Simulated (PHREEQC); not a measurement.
NaOH is added in steps, without added water, to 1 kg of water holding 0.0015 mol/kgw HF, 0.02 mol/kgw NH4F and 0.0011 mol/kgw H2SiF6, at 25 °C. O2 is buffered at 0.21 atm. CO2 from the air is kept out. The run lets SiO2(a) precipitate or redissolve, and no other solid.

Base run: PHREEQC, ion-association model, wateq4f.dat. Each further column changes one thing. The table gives pH.

| NaOH added (mol) | base | H2SiF6 from 0.0011 to 0.00022 mol/kgw | H2SiF6 from 0.0011 to 0.0022 mol/kgw | HF left out | no solid may form |
|---|---|---|---|---|---|
| 0 | 3.85 | 4.17 | … | 4.07 | 3.85 |
| 0.001937 | 4.21 | 4.96 | 3.81 | 4.68 | 4.21 |
| 0.005812 | 5.11 | 8.55 | 4.71 | 5.31 | 5.11 |
| 0.00775 | 5.48 | 8.82 | 4.97 | … | 5.48 |
| 0.01162 | 8.63 | 9.20 | 5.30 | 8.82 | 8.63 |
| 0.01356 | 8.87 | 9.36 | 5.50 | … | 8.87 |
| 0.01744 | 9.23 | … | 8.50 | 9.36 | 9.23 |
| 0.01937 | 9.39 | 9.95 | 8.78 | 9.52 | 9.39 |
| 0.02325 | 9.74 | 10.84 | … | 9.90 | 9.74 |
| 0.02519 | 9.96 | 11.30 | 9.31 | 10.18 | 9.96 |
| 0.02906 | 10.75 | 11.71 | 9.62 | … | 10.75 |
| 0.031 | 11.24 | 11.83 | 9.80 | 11.46 | 11.24 |

Problem. Some entries are withheld; supply them.

Solution. 
- 0, H2SiF6 from 0.0011 to 0.0022 mol/kgw: 3.59
- 0.00775, HF left out: 8.09
- 0.01356, HF left out: 9.02
- 0.01744, H2SiF6 from 0.0011 to 0.00022 mol/kgw: 9.72
- 0.02325, H2SiF6 from 0.0011 to 0.0022 mol/kgw: 9.15
- 0.02906, HF left out: 11.15

SiF6-2 is the database's only silicon fluoride.
